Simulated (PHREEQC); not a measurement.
Part of a PHREEQC output (ion-association model, wateq4f.dat) (species under 1e-09 mol/kgw left out):

```
Initial solution 1.

-----------------------------Solution composition------------------------------

	Elements           Molality       Moles

	B                 3.600e-02   3.600e-02
	Cl                1.860e-01   1.860e-01
	Cu(2)             9.300e-02   9.300e-02
	F                 1.440e-01   1.440e-01
	Na                2.800e-02   2.800e-02
	S(6)              1.400e-02   1.400e-02

----------------------------Description of solution----------------------------

                                       pH  =   1.699      Charge balance
                                       pe  =   4.000
                        Activity of water  =   0.994
                 Ionic strength (mol/kgw)  =   2.507e-01
                       Mass of water (kg)  =   1.000e+00
                 Total alkalinity (eq/kg)  =  -1.440e-01
                       Temperature (°C)  =  67.00
                  Electrical balance (eq)  =   7.018e-13
 Percent error, 100*(Cat-|An|)/(Cat+|An|)  =   0.00
                               Iterations  =  11
                                  Total H  = 1.110760e+02
                                  Total O  = 5.557598e+01

----------------------------Distribution of species----------------------------

                                               Log       Log       Log    mole V
   Species          Molality    Activity  Molality  Activity     Gamma  cm³/mol

   H+              2.580e-02   2.001e-02    -1.588    -1.699    -0.110      0.00
   H2O             5.551e+01   9.939e-01     1.744    -0.003     0.000     18.39
B             3.600e-02
   BF4-            3.025e-02   1.929e-02    -1.519    -1.715    -0.195     (0)
   H3BO3           3.753e-03   3.976e-03    -2.426    -2.401     0.025     (0)
   BF3OH-          1.488e-03   9.487e-04    -2.827    -3.023    -0.195     (0)
   BF2(OH)2-       5.080e-04   3.239e-04    -3.294    -3.490    -0.195     (0)
   BF(OH)3-        9.499e-07   6.057e-07    -6.022    -6.218    -0.195     (0)
Cl            1.860e-01
   Cl-             1.473e-01   9.936e-02    -0.832    -1.003    -0.171     (0)
   CuCl+           3.511e-02   2.396e-02    -1.455    -1.621    -0.166     (0)
   CuCl2           1.796e-03   1.903e-03    -2.746    -2.721     0.025     (0)
   CuCl3-          1.888e-06   1.288e-06    -5.724    -5.890    -0.166     (0)
   CuCl4-2         6.033e-09   1.504e-09    -8.219    -8.823    -0.603     (0)
Cu(2)         9.300e-02
   Cu+2            5.273e-02   1.477e-02    -1.278    -1.831    -0.553     (0)
   CuCl+           3.511e-02   2.396e-02    -1.455    -1.621    -0.166     (0)
   CuSO4           3.229e-03   3.420e-03    -2.491    -2.466     0.025     (0)
   CuCl2           1.796e-03   1.903e-03    -2.746    -2.721     0.025     (0)
   CuF+            1.363e-04   9.803e-05    -3.865    -4.009    -0.143     (0)
   CuCl3-          1.888e-06   1.288e-06    -5.724    -5.890    -0.166     (0)
   CuOH+           1.075e-08   7.337e-09    -7.968    -8.134    -0.166     (0)
   CuCl4-2         6.033e-09   1.504e-09    -8.219    -8.823    -0.603     (0)
   Cu2(OH)2+2      3.409e-09   9.110e-10    -8.467    -9.040    -0.573     (0)
F             1.440e-01
   BF4-            3.025e-02   1.929e-02    -1.519    -1.715    -0.195     (0)
   HF              1.663e-02   1.762e-02    -1.779    -1.754     0.025     (0)
   BF3OH-          1.488e-03   9.487e-04    -2.827    -3.023    -0.195     (0)
   BF2(OH)2-       5.080e-04   3.239e-04    -3.294    -3.490    -0.195     (0)
   F-              3.892e-04   2.602e-04    -3.410    -3.585    -0.175     (0)
   H2F2            1.500e-04   1.589e-04    -3.824    -3.799     0.025     (0)
   CuF+            1.363e-04   9.803e-05    -3.865    -4.009    -0.143     (0)
   HF2-            3.009e-05   2.012e-05    -4.522    -4.696    -0.175     (0)
   NaF             2.805e-06   2.971e-06    -5.552    -5.527     0.025     (0)
   BF(OH)3-        9.499e-07   6.057e-07    -6.022    -6.218    -0.195     (0)
Na            2.800e-02
   Na+             2.784e-02   1.984e-02    -1.555    -1.702    -0.147     (0)
   NaSO4-          1.544e-04   1.105e-04    -3.811    -3.957    -0.145     (0)
   NaF             2.805e-06   2.971e-06    -5.552    -5.527     0.025     (0)
S(6)          1.400e-02
   HSO4-           7.007e-03   4.870e-03    -2.154    -2.313    -0.158     (0)
   SO4-2           3.610e-03   8.797e-04    -2.442    -3.056    -0.613     (0)
   CuSO4           3.229e-03   3.420e-03    -2.491    -2.466     0.025     (0)
   NaSO4-          1.544e-04   1.105e-04    -3.811    -3.957    -0.145     (0)

------------------------------Saturation indices-------------------------------

  Phase               SI** log IAP   log K(340 K,   1 atm)

  Antlerite       -10.05     -1.76    8.29  Cu3(OH)4SO4
  Atacamite        -5.22      0.42    5.65  Cu2(OH)3Cl
  Brochantite     -15.54     -0.20   15.34  Cu4(OH)6SO4
  Chalcanthite     -2.39     -4.90   -2.51  CuSO4:5H2O
  Cu(OH)2          -5.70      1.56    7.26  Cu(OH)2
  CuF2             -7.17     -9.00   -1.83  CuF2
  CuF2:2H2O        -4.12     -9.01   -4.88  CuF2:2H2O
  CuOCuSO4        -11.63     -3.32    8.31  CuO:CuSO4
  CuSO4            -6.25     -4.89    1.37  CuSO4
  H2(g)           -11.40    -14.71   -3.31  H2
  H2O(g)           -0.56     -0.00    0.56  H2O
  Halite           -4.37     -2.71    1.67  NaCl
  Langite         -13.41     -0.20   13.21  Cu4(OH)6SO4:H2O
  Melanothallite   -6.45     -3.84    2.61  CuCl2
  Mirabilite       -7.09     -6.49    0.60  Na2SO4:10H2O
  O2(g)           -48.01    -51.09   -3.08  O2
  Tenorite         -4.68      1.56    6.24  CuO
  Thenardite       -6.23     -6.46   -0.23  Na2SO4

**For a gas, SI = log10(fugacity). Fugacity = pressure * phi / 1 atm.
  For ideal gases, phi = 1.
```

Q: What share of the Cu does its main species hold, and what mean charge does dissolved Cu carry?

A: Cu+2 holds 57 % of the Cu; over all its species the charge per Cu is 1.51.

Precipitation was switched off in this run. Constants without temperature data keep their 25 °C values here. Real BF4- forms and hydrolyses slowly; the run takes it at equilibrium. Rows of some solids may be left out of the saturation table. The pe isn't typed and stays at its default of 4, so the indices of metals, sulfur and redox gases mean little. Solids whose constants lack an enthalpy keep their 25 °C log K in the table.
